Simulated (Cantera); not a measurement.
Input (Python, Cantera) and output of one run.

```python
import numpy as np
import cantera as ct

gas_names = """
    C CCL CCL2 CCL3 CCL4 CH CHCL CHCL3 CH2 CH2CL2 CH3 CH3CL CH4 C2 C2CL2 C2CL4 C2CL6 C2H C2HCL
    C2H2,acetylene C2H2,vinylidene C2H3,vinyl C2H4 C2H5 C2H6 C3 C3H3,propargyl C3H4,allene C3H4,propyne
    C3H4,cyclo- C3H5,allyl C3H6,propylene C3H6,cyclo- C3H7,n-propyl C3H7,i-propyl C3H8 C4 C4H2
    C4H4,1,3-cyclo- C4H6,butadiene C4H6,2-butyne C4H6,cyclo- C4H8,1-butene C4H8,cis2-buten
    C4H8,tr2-butene C4H8,isobutene C4H8,cyclo- C4H9,n-butyl C4H9,i-butyl C4H9,s-butyl C4H9,t-butyl
    C4H10,isobutane C4H10,n-butane C5 C5H6,1,3cyclo- C5H8,cyclo- C5H10,1-pentene C5H10,cyclo-
    C5H11,pentyl C5H11,t-pentyl C5H12,n-pentane C5H12,i-pentane CH3C(CH3)2CH3 C6H2 C6H5,phenyl C6H6
    C6H10,cyclo- C6H12,1-hexene C6H12,cyclo- C6H13,n-hexyl C7H7,benzyl C7H8 C7H14,1-heptene
    C7H15,n-heptyl C7H16,n-heptane C8H8,styrene C8H10,ethylbenz C8H16,1-octene C8H17,n-octyl
    C8H18,isooctane C8H18,n-octane C9H19,n-nonyl C10H8,naphthale C10H21,n-decyl C12H9,o-bipheny
    C12H10,bipheny CL CL2 H HCL H2 Si SiC SiC2 SiC4H12 SiCL SiCL2 SiCL3 SiCL4 SiH SiHCL3 SiH2 SiH2CL2
    SiH3 SiH3CL SiH4 Si2 Si2C Si3
""".split()
cond_names = """
    C(gr) C6H6(L) C7H8(L) C8H18(L),n-octa Si(cr) Si(L) SiC(b)
""".split()


def load(file, names, dense=False):
    # The tables refer to 1 bar. Condensed volumes are neglected.
    table = {s.name: s for s in ct.Species.list_from_file(file)}
    out = []
    for n in names:
        d = dict(table[n].input_data)
        d["thermo"] = dict(d["thermo"], **{"reference-pressure": 1e5})
        if dense:
            d["equation-of-state"] = {"model": "constant-volume", "density": "1e6 g/cm^3"}
        out.append(ct.Species.from_dict(d))
    return out


gas = ct.Solution(thermo="ideal-gas", species=load("nasa_gas.yaml", gas_names))
cond = {s.name: ct.Solution(thermo="fixed-stoichiometry", species=[s], name=s.name)
        for s in load("nasa_condensed.yaml", cond_names, dense=True)}
atoms = {
    '(CH3)2SiCl2': {'C': 2, 'H': 6, 'Si': 1, 'CL': 2},
    'C2H2': {'C': 2, 'H': 2},
    'H2': {'H': 2},
    'C2H4': {'C': 2, 'H': 4},
}
top_T = {'C(gr)': 4500, 'SiC(b)': 3050}  # K; cautious upper limits of use, not melting points


def equilibrate(T, P, feed):
    n = {}
    for name, mol in feed.items():
        for a, k in atoms[name].items():
            n[a] = n.get(a, 0.0) + k * mol
    gas.TPX = T, P, n
    mass = sum(n.values()) * gas.mean_molecular_weight
    gas.equilibrate("TP")
    valid = [c for c in cond.values() if c.min_temp <= T <= top_T.get(c.name, c.max_temp)]
    mix = ct.Mixture([(gas, mass / gas.mean_molecular_weight)] + [(c, 0.0) for c in valid])
    mix.T, mix.P = T, P
    mix.equilibrate("TP", solver="vcs", rtol=1e-11, max_steps=5000)
    return mix


results = []
feed = {'(CH3)2SiCl2': 1, 'C2H2': 0.014, 'H2': 13, 'C2H4': 1.2}  # mol
T = 1650  # K
P = 1000  # Pa
mix = equilibrate(T, P, feed)
results.append((T, P, feed, dict(zip(mix.species_names, mix.species_moles))))
x = sorted(zip(gas.X, gas.species_names), reverse=True)
print(f"T = {T:g} K  P = {P:g} Pa  gas = {mix.phase_moles(0):.4g} mol")
print("   x: " + "  ".join(f"{s} {v:.3e}" for v, s in x if v > 0.0001))
print("   condensed (mol): " + ("  ".join(f"{mix.phase(i).name} {mix.phase_moles(i):.4g}"
      for i in range(1, mix.n_phases) if mix.phase_moles(i) > 1e-12) or "none"))
```

Result:

```
T = 1650 K  P = 1000 Pa  gas = 19.42 mol
   x: H2 8.966e-01  HCL 1.019e-01  H 8.602e-04  SiCL2 5.108e-04
   condensed (mol): C(gr) 3.436  SiC(b) 0.9899
```

Method: chemical equilibrium by Gibbs-energy minimisation in Cantera with the NASA 1993 tables (ideal gas, pure condensed phases). The feed counts by its element totals alone.
